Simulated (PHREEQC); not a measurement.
PHREEQC input (ion-association model, wateq4f.dat):

```
SOLUTION 1
  temp 25
  units mmol/kgw
  pH 7 charge
  Li 18
  C(4) 0.64
  Na 1.28
END
```

Output:

```
Initial solution 1.

-----------------------------Solution composition------------------------------

	Elements           Molality       Moles

	C(4)              6.400e-04   6.400e-04
	Li                1.800e-02   1.800e-02
	Na                1.280e-03   1.280e-03

----------------------------Description of solution----------------------------

                                       pH  =  12.193      Charge balance
                                       pe  =   4.000
                        Activity of water  =   0.999
                 Ionic strength (mol/kgw)  =   1.990e-02
                       Mass of water (kg)  =   1.000e+00
                 Total alkalinity (eq/kg)  =   1.928e-02
                       Total CO2 (mol/kg)  =   6.400e-04
                       Temperature (°C)  =  25.00
                  Electrical balance (eq)  =  -5.405e-15
 Percent error, 100*(Cat-|An|)/(Cat+|An|)  =  -0.00
                               Iterations  =  10
                                  Total H  = 1.110304e+02
                                  Total O  = 5.552614e+01

----------------------------Distribution of species----------------------------

                                               Log       Log       Log    mole V
   Species          Molality    Activity  Molality  Activity     Gamma  cm³/mol

   OH-             1.801e-02   1.561e-02    -1.745    -1.806    -0.062     (0)
   H+              7.202e-13   6.407e-13   -12.143   -12.193    -0.051      0.00
   H2O             5.551e+01   9.994e-01     1.744    -0.000     0.000     18.07
C(4)          6.400e-04
   CO3-2           6.256e-04   3.682e-04    -3.204    -3.434    -0.230     (0)
   NaCO3-          8.684e-06   7.606e-06    -5.061    -5.119    -0.058     (0)
   HCO3-           5.744e-06   5.031e-06    -5.241    -5.298    -0.058     (0)
   NaHCO3          3.124e-09   3.138e-09    -8.505    -8.503     0.002     (0)
   CO2             7.219e-12   7.252e-12   -11.142   -11.140     0.002     (0)
H(0)          5.786e-36
   H2              2.893e-36   2.906e-36   -35.539   -35.537     0.002     (0)
Li            1.800e-02
   Li+             1.800e-02   1.581e-02    -1.745    -1.801    -0.056     (0)
Na            1.280e-03
   Na+             1.271e-03   1.109e-03    -2.896    -2.955    -0.059     (0)
   NaCO3-          8.684e-06   7.606e-06    -5.061    -5.119    -0.058     (0)
   NaHCO3          3.124e-09   3.138e-09    -8.505    -8.503     0.002     (0)
O(0)          9.812e-22
   O2              4.906e-22   4.929e-22   -21.309   -21.307     0.002     (0)

------------------------------Saturation indices-------------------------------

  Phase               SI** log IAP   log K(298 K,   1 atm)

  CO2(g)           -9.67    -11.14   -1.47  CO2
  H2(g)           -32.39    -35.54   -3.15  H2
  H2O(g)           -1.51     -0.00    1.51  H2O
  Nahcolite        -7.71     -8.25   -0.55  NaHCO3
  Natron           -8.04     -9.35   -1.31  Na2CO3:10H2O
  O2(g)           -18.41    -21.31   -2.89  O2
  Thermonatrite    -9.47     -9.34    0.12  Na2CO3:H2O
  Trona           -16.80    -17.60   -0.80  NaHCO3:Na2CO3:2H2O

**For a gas, SI = log10(fugacity). Fugacity = pressure * phi / 1 atm.
  For ideal gases, phi = 1.
```

No solid was allowed to form. Rows of some solids may be left out of the saturation table. The pe isn't typed and stays at its default of 4, so the indices of metals, sulfur and redox gases mean little.
